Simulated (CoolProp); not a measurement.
A simple Rankine cycle with CF3OCH3 (HFE-143m): condensing at 311.15 K, boiler at 2.61 MPa, turbine inlet 419 K, turbine efficiency 0.9, pump efficiency 0.8, no recuperator. Each further row changes one setting.

Computed with CoolProp (reference Helmholtz-energy equation of state, Akasaka 2012).

```csv
case,thermal efficiency (%),net work (kJ/kg),heat in (kJ/kg),turbine exit temperature (K),volume ratio over the turbine
as stated,10.1,27.1,267,376.8,3.24
condensing temperature 303.15 K,11.7,32.5,279,369.8,4.02
boiler pressure 1.83 MPa,7.3,20.3,277,391.4,2.21
turbine efficiency 0.8,8.9,23.8,267,379.6,3.28
```
